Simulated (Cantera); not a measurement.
An isothermal, constant-pressure homogeneous reactor starts with 50.5 % CH₄, 48.0 % CO₂, 1.47 % N₂, at 1400 K and 0.240 bar.

Computed with Cantera and GRI-Mech 3.0 (53 species, 325 reactions).

Problem. Predict: x(CH₄) at 20.0 s; x(CO₂) at 20.0 s; x(CH₂CO) at 20.0 s; x(H₂O) at 20.0 s; x(CH₃) at 20.0 s.

Solution. 
| Property | Value |
|---|---|
| x(CH₄) at 20.0 s | 0.146 (gas-phase equilibrium 0.00839) |
| x(CO₂) at 20.0 s | 0.176 (gas-phase equilibrium 2.89e-6) |
| x(CH₂CO) at 20.0 s | 2.51e-5 (gas-phase equilibrium 6.59e-8) |
| x(H₂O) at 20.0 s | 0.180 (gas-phase equilibrium 6.35e-6) |
| x(CH₃) at 20.0 s | 3.99e-5 (gas-phase equilibrium 2.39e-6) |
